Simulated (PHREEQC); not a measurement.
Part of a PHREEQC output (ion-association model, wateq4f.dat) (species under 1e-09 mol/kgw left out):

```
Initial solution 1.

-----------------------------Solution composition------------------------------

	Elements           Molality       Moles

	Cd                3.700e-02   3.700e-02
	I                 7.400e-02   7.400e-02

----------------------------Description of solution----------------------------

                                       pH  =   5.683      Charge balance
                                       pe  =   4.000
                        Activity of water  =   0.999
                 Ionic strength (mol/kgw)  =   4.376e-02
                       Mass of water (kg)  =   1.000e+00
                 Total alkalinity (eq/kg)  =   5.790e-15
                       Temperature (°C)  =  60.00
                  Electrical balance (eq)  =   7.529e-11
 Percent error, 100*(Cat-|An|)/(Cat+|An|)  =   0.00
                               Iterations  =   9
                                  Total H  = 1.110124e+02
                                  Total O  = 5.550622e+01

----------------------------Distribution of species----------------------------

                                               Log       Log       Log    mole V
   Species          Molality    Activity  Molality  Activity     Gamma  cm³/mol

   H+              2.439e-06   2.075e-06    -5.613    -5.683    -0.070      0.00
   OH-             5.518e-08   4.467e-08    -7.258    -7.350    -0.092     (0)
   H2O             5.551e+01   9.988e-01     1.744    -0.001     0.000     18.32
Cd            3.700e-02
   CdI+            1.396e-02   1.141e-02    -1.855    -1.943    -0.087     (0)
   CdI2            1.311e-02   1.324e-02    -1.882    -1.878     0.004     (0)
   Cd+2            9.933e-03   4.446e-03    -2.003    -2.352    -0.349     (0)
   CdOH+           2.220e-06   1.816e-06    -5.654    -5.741    -0.087     (0)
   Cd2OH+3         1.634e-07   2.677e-08    -6.787    -7.572    -0.785     (0)
I             7.400e-02
   I-              3.383e-02   2.767e-02    -1.471    -1.558    -0.087     (0)
   CdI+            1.396e-02   1.141e-02    -1.855    -1.943    -0.087     (0)
   CdI2            1.311e-02   1.324e-02    -1.882    -1.878     0.004     (0)

------------------------------Saturation indices-------------------------------

  Phase               SI** log IAP   log K(333 K,   1 atm)

  Cd(gamma)       -22.55    -10.35   12.19  Cd
  Cd(OH)2          -4.64      9.01   13.65  Cd(OH)2
  Cd(OH)2(a)       -3.12      9.01   12.13  Cd(OH)2
  CdI2             -2.17     -5.47   -3.30  CdI2
  CdMetal         -22.46    -10.35   12.10  Cd
  H2(g)           -19.37    -22.65   -3.29  H2
  H2O(g)           -0.70     -0.00    0.70  H2O
  Monteponite      -2.85      9.01   11.86  CdO
  O2(g)           -33.91    -36.97   -3.06  O2

**For a gas, SI = log10(fugacity). Fugacity = pressure * phi / 1 atm.
  For ideal gases, phi = 1.
```

Q: What share of the Cd does its main species hold, and what mean charge does dissolved Cd carry?

A: CdI+ holds 38 % of the Cd; over all its species the charge per Cd is 0.91.

This is a speciation only: nothing precipitates in the calculation. Complexes and solids missing from the database can't appear. At this temperature some constants are extrapolated from 25 °C, and those without enthalpy data are left unchanged. Rows of some solids may be left out of the saturation table. The pe isn't typed and stays at its default of 4, so the indices of metals, sulfur and redox gases mean little. Solids whose constants lack an enthalpy keep their 25 °C log K in the table.
